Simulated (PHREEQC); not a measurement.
PHREEQC input (ion-association model, phreeqc.dat):

```
SOLUTION 1
  temp 80
  units mol/kgw
  pH 7 charge
  N(5) 0.21
  Na 0.2122
  P 0.0011
END
```

Output:

```
Initial solution 1.

-----------------------------Solution composition------------------------------

	Elements           Molality       Moles

	N(5)              2.100e-01   2.100e-01
	Na                2.122e-01   2.122e-01
	P                 1.100e-03   1.100e-03

----------------------------Description of solution----------------------------

                                       pH  =   8.019      Charge balance
                                       pe  =   4.000
    Specific Conductance (µS/cm,  80°C)  = 49252
                        Density (g/cm³)  =   0.98260
                               Volume (L)  =   1.03604
                        Activity of water  =   0.993
                 Ionic strength (mol/kgw)  =   2.131e-01
                       Mass of water (kg)  =   1.000e+00
                 Total alkalinity (eq/kg)  =   1.100e-03
                       Temperature (°C)  =  80.00
                  Electrical balance (eq)  =   2.210e-13
 Percent error, 100*(Cat-|An|)/(Cat+|An|)  =   0.00
                               Iterations  =   6
                                  Total H  = 1.110136e+02
                                  Total O  = 5.614066e+01

----------------------------Distribution of species----------------------------

                                               Log       Log       Log    mole V
   Species          Molality    Activity  Molality  Activity     Gamma  cm³/mol

   OH-             3.961e-05   2.675e-05    -4.402    -4.573    -0.170     -3.73
   H+              1.232e-08   9.568e-09    -7.910    -8.019    -0.110      0.00
   H2O             5.551e+01   9.928e-01     1.744    -0.003     0.000     18.54
H(0)          7.773e-28
   H2              3.886e-28   4.082e-28   -27.410   -27.389     0.021     28.57
N(5)          2.100e-01
   NO3-            2.100e-01   1.389e-01    -0.678    -0.857    -0.180     32.68
Na            2.122e-01
   Na+             2.121e-01   1.524e-01    -0.673    -0.817    -0.144      0.60
   NaHPO4-         1.011e-04   7.276e-05    -3.995    -4.138    -0.143     59.15
   NaOH            3.881e-16   4.076e-16   -15.411   -15.390     0.021     (0)
O(0)          4.541e-23
   O2              2.271e-23   2.385e-23   -22.644   -22.623     0.021     33.17
P             1.100e-03
   HPO4-2          9.576e-04   2.449e-04    -3.019    -3.611    -0.592      5.48
   NaHPO4-         1.011e-04   7.276e-05    -3.995    -4.138    -0.143     59.15
   H2PO4-          4.044e-05   2.909e-05    -4.393    -4.536    -0.143     32.45
   PO4-3           8.428e-07   2.918e-08    -6.074    -7.535    -1.461    -25.15
   H3PO4           6.787e-11   7.128e-11   -10.168   -10.147     0.021     49.08

------------------------------Saturation indices-------------------------------

  Phase               SI** log IAP   log K(353 K,   1 atm)

  H2(g)           -24.26    -27.39   -3.13  H2
  H2O(g)           -0.34     -0.00    0.33  H2O
  O2(g)           -19.52    -22.62   -3.11  O2

**For a gas, SI = log10(fugacity). Fugacity = pressure * phi / 1 atm.
  For ideal gases, phi = 1.
```

Precipitation was switched off in this run. Complexes and solids missing from the database can't appear. Constants without temperature data keep their 25 °C values here. Rows of some solids may be left out of the saturation table. The pe isn't typed and stays at its default of 4, so the indices of metals, sulfur and redox gases mean little. Solids whose constants lack an enthalpy keep their 25 °C log K in the table.
